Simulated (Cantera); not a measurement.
Charge: 1 mol SiF₄, 0.78 mol C₃H₈, a varied amount of H₂, held at 0.480 bar.

Points: T (K) = 1000, 1100, 1200, 1300, 1400, 1500, 1600, 1700, 1800, 1900, 2000, 2100, 2200, 2300; n(H2) (mol) = 1.9, 3.4, 6.2, 11, 20, 36, 65, 120, 210.

Cantera's Mixture.equilibrate('TP', solver="vcs", rtol=1e-11, max_steps=5000) on the NASA tables stopped like this:

```
ERROR: FAILURE its = 5001!

*******************************************************************************
CanteraError thrown by MultiPhase::equilibrate:
VCS solver failed. Return code: -1
*******************************************************************************
```

Task: What got this run through?

Result: Several could match; the one computed here: The failure is numerical, not chemical. The same input converged with solver="gibbs", rtol=1e-10, max_steps=50000, and the result passed a check of the equilibrium conditions:
```
   1000        1.9  C(gr)
   1000        3.4  C(gr)
   1000        6.2  C(gr)
   1000         11  C(gr)
   1000         20  C(gr)
   1000         36  C(gr)
   1000         65  gas only
   1000        120  gas only
   1000        210  gas only
   1100        1.9  C(gr)
   1100        3.4  C(gr)
   1100        6.2  C(gr)
   1100         11  C(gr)
   1100         20  C(gr)
   1100         36  C(gr)
   1100         65  C(gr)
   1100        120  C(gr)
   1100        210  gas only
   1200        1.9  C(gr)
   1200        3.4  C(gr)
   1200        6.2  C(gr)
   1200         11  C(gr)
   1200         20  C(gr)
   1200         36  C(gr)
   1200         65  C(gr)
   1200        120  C(gr)
   1200        210  C(gr) + SiC(b)
   1300        1.9  C(gr)
   1300        3.4  C(gr)
   1300        6.2  C(gr)
   1300         11  C(gr)
   1300         20  C(gr)
   1300         36  C(gr)
   1300         65  C(gr) + SiC(b)
   1300        120  C(gr) + SiC(b)
   1300        210  C(gr) + SiC(b)
   1400        1.9  C(gr)
   1400        3.4  C(gr)
   1400        6.2  C(gr)
   1400         11  C(gr)
   1400         20  C(gr)
   1400         36  C(gr) + SiC(b)
   1400         65  C(gr) + SiC(b)
   1400        120  C(gr) + SiC(b)
   1400        210  C(gr) + SiC(b)
   1500        1.9  C(gr)
   1500        3.4  C(gr)
   1500        6.2  C(gr)
   1500         11  C(gr)
   1500         20  C(gr) + SiC(b)
   1500         36  C(gr) + SiC(b)
   1500         65  C(gr) + SiC(b)
   1500        120  C(gr) + SiC(b)
   1500        210  C(gr) + SiC(b)
   1600        1.9  C(gr)
   1600        3.4  C(gr)
   1600        6.2  C(gr)
   1600         11  C(gr) + SiC(b)
   1600         20  C(gr) + SiC(b)
   1600         36  C(gr) + SiC(b)
   1600         65  C(gr) + SiC(b)
   1600        120  C(gr) + SiC(b)
   1600        210  C(gr) + SiC(b)
   1700        1.9  C(gr)
   1700        3.4  C(gr)
   1700        6.2  C(gr)
   1700         11  C(gr) + SiC(b)
   1700         20  C(gr) + SiC(b)
   1700         36  C(gr) + SiC(b)
   1700         65  C(gr) + SiC(b)
   1700        120  C(gr) + SiC(b)
   1700        210  C(gr) + SiC(b)
   1800        1.9  C(gr)
   1800        3.4  C(gr)
   1800        6.2  C(gr)
   1800         11  C(gr) + SiC(b)
   1800         20  C(gr) + SiC(b)
   1800         36  C(gr) + SiC(b)
   1800         65  C(gr) + SiC(b)
   1800        120  C(gr) + SiC(b)
   1800        210  C(gr) + SiC(b)
   1900        1.9  C(gr)
   1900        3.4  C(gr)
   1900        6.2  C(gr)
   1900         11  C(gr)
   1900         20  C(gr) + SiC(b)
   1900         36  C(gr) + SiC(b)
   1900         65  C(gr) + SiC(b)
   1900        120  C(gr) + SiC(b)
   1900        210  C(gr) + SiC(b)
   2000        1.9  C(gr)
   2000        3.4  C(gr)
   2000        6.2  C(gr)
   2000         11  C(gr)
   2000         20  C(gr) + SiC(b)
   2000         36  C(gr) + SiC(b)
   2000         65  C(gr) + SiC(b)
   2000        120  C(gr) + SiC(b)
   2000        210  C(gr) + SiC(b)
   2100        1.9  C(gr)
   2100        3.4  C(gr)
   2100        6.2  C(gr)
   2100         11  C(gr)
   2100         20  C(gr) + SiC(b)
   2100         36  C(gr) + SiC(b)
   2100         65  C(gr) + SiC(b)
   2100        120  C(gr) + SiC(b)
   2100        210  C(gr) + SiC(b)
   2200        1.9  C(gr)
   2200        3.4  C(gr)
   2200        6.2  C(gr)
   2200         11  C(gr)
   2200         20  C(gr) + SiC(b)
   2200         36  C(gr) + SiC(b)
   2200         65  C(gr) + SiC(b)
   2200        120  C(gr) + SiC(b)
   2200        210  C(gr) + SiC(b)
   2300        1.9  C(gr)
   2300        3.4  C(gr)
   2300        6.2  C(gr)
   2300         11  C(gr)
   2300         20  C(gr)
   2300         36  C(gr) + SiC(b)
   2300         65  C(gr) + SiC(b)
   2300        120  C(gr) + SiC(b)
   2300        210  SiC(b)
```

The gas is ideal and each condensed phase is pure. The tables' values for SiF2, SiF3 are old estimates.
